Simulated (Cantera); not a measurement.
## Thermodynamics of titanium nitride, carbide and oxide coatings, feed Ti(OiPr)4 + C3H8 + N2

A closed system holds: 1 mol Ti(OiPr)4, 0.15 mol C3H8, 110 mol N2.

Method: chemical equilibrium by Gibbs-energy minimisation in Cantera with the NASA 1993 tables (ideal gas, pure condensed phases). Candidate condensed phases: C, C6H6, C7H8, C8H18, H2O, Ti, TiC, TiN, TiO, TiO2, Ti2O3, Ti3O5, Ti4O7; 139 gas species. The feed counts by its element totals alone. Mutual solubility and eutectic melting of coexisting phases are not modelled. TiN, TiC: taken at fixed stoichiometry. Condensed phases not in the tables: Magnéli phases beyond Ti4O7, solid solutions among these carbides, nitrides and lower oxides. Kinetics and transport are ignored.

Map the stable condensed phases over T = 1125, 1150, 1175, 1200, 1225, 1250, 1275, 1300, 1325, 1350, 1375, 1400 K and P in Pa = 10, 32, 100, 320, 1000, 3200, 10000, 32000, 100000.


```
T in K \ P in Pa
             10     32    100    320   1000   3200  10000  32000 100000
   1400       A      A      A      B      B      B      B      B      B
   1375       A      A      A      B      B      B      B      B      B
   1350       A      A      B      B      B      B      B      B      B
   1325       A      A      B      B      B      B      B      B      B
   1300       A      B      B      B      B      B      B      B      B
   1275       A      B      B      B      B      B      B      B      B
   1250       B      B      B      B      B      B      B      B      B
   1225       B      B      B      B      B      B      B      B      B
   1200       B      B      B      B      B      B      B      B      B
   1175       B      B      B      B      B      B      B      B      C
   1150       B      B      B      B      B      B      B      B      D
   1125       B      B      B      B      B      B      B      E      D
```
A: C + TiC; B: C + TiN; C: C + TiN + Ti4O7; D: C + TiO2; E: C + TiN + TiO2.
